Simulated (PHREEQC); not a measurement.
Consider water at 25 °C with 0.0198 mol/kgw ZnCl2, 0.0023 mol/kgw H3BO3 and 0.21 mol/kgw NiCl2. Closed to the air; pH follows from the charge balance.

The numbers come from PHREEQC with the ion-association model, wateq4f.dat.

Give the saturation index SI = log(IAP/K) of Zincite(c) (ZnO), Ni(OH)2 (Ni(OH)2), Zn(OH)2-a (Zn(OH)2), Zn(OH)2-e (Zn(OH)2), before anything precipitates. Which could form?

Zincite(c) -3.08; Ni(OH)2 -1.66; Zn(OH)2-a -4.40; Zn(OH)2-e -3.45. All of them are undersaturated. (pH 5.25.)
